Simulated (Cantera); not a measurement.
A counterflow diffusion flame at 0.530 bar, nozzles 20 mm apart: fuel side 37.0 % C₂H₆, 63.0 % N₂ at 350 K, oxidiser side 23.0 % O₂, 77.0 % N₂ at 700 K, fuel mass flux 1.3 times the oxidiser's; mixture-averaged transport, no radiation.

Cantera simulation using GRI-Mech 3.0 (53 species, 325 reactions); the numbers are that mechanism's predictions, not measurements. GRI-Mech 3.0 has no aromatics or soot, which form on the fuel side of real flames. The maximum strain rate includes the flame's own expansion and is several times the mean.

x: mole fraction; the columns are a selection and need not sum to one.

```json
[
 {"oxidiser flux (kg/m²/s)": "0.13", "max strain (1/s)": "203", "mean strain (1/s)": "40.8", "T max (K)": "2042", "peak x OH": "0.00889", "peak x H": "0.00634", "peak x NO": "0.000269", "peak x CO": "0.0664", "peak x C₂H₂": "0.0290"},
 {"oxidiser flux (kg/m²/s)": "0.17", "max strain (1/s)": "257", "mean strain (1/s)": "53.3", "T max (K)": "2025", "peak x OH": "0.00874", "peak x H": "0.00657", "peak x NO": "0.000251", "peak x CO": "0.0658", "peak x C₂H₂": "0.0279"},
 {"oxidiser flux (kg/m²/s)": "0.23", "max strain (1/s)": "…", "mean strain (1/s)": "72.2", "T max (K)": "2006", "peak x OH": "0.00855", "peak x H": "0.00680", "peak x NO": "…", "peak x CO": "0.0652", "peak x C₂H₂": "0.0265"},
 {"oxidiser flux (kg/m²/s)": "0.3", "max strain (1/s)": "429", "mean strain (1/s)": "94.1", "T max (K)": "1992", "peak x OH": "0.00841", "peak x H": "0.00700", "peak x NO": "0.000211", "peak x CO": "0.0649", "peak x C₂H₂": "0.0253"},
 {"oxidiser flux (kg/m²/s)": "0.39", "max strain (1/s)": "…", "mean strain (1/s)": "122", "T max (K)": "1979", "peak x OH": "0.00826", "peak x H": "0.00717", "peak x NO": "…", "peak x CO": "0.0647", "peak x C₂H₂": "0.0239"},
 {"oxidiser flux (kg/m²/s)": "0.52", "max strain (1/s)": "707", "mean strain (1/s)": "163", "T max (K)": "1960", "peak x OH": "0.00800", "peak x H": "0.00729", "peak x NO": "0.000165", "peak x CO": "0.0646", "peak x C₂H₂": "0.0222"},
 {"oxidiser flux (kg/m²/s)": "0.68", "max strain (1/s)": "904", "mean strain (1/s)": "213", "T max (K)": "1942", "peak x OH": "0.00773", "peak x H": "0.00734", "peak x NO": "0.000140", "peak x CO": "0.0648", "peak x C₂H₂": "0.0205"},
 {"oxidiser flux (kg/m²/s)": "0.89", "max strain (1/s)": "1160", "mean strain (1/s)": "279", "T max (K)": "1922", "peak x OH": "0.00740", "peak x H": "0.00731", "peak x NO": "0.000115", "peak x CO": "0.0653", "peak x C₂H₂": "0.0185"}
]
```

Q: Complete the blanks.

A: 
- 0.23, max strain (1/s): 337
- 0.23, peak x NO: 0.000230
- 0.39, max strain (1/s): 544
- 0.39, peak x NO: 0.000190
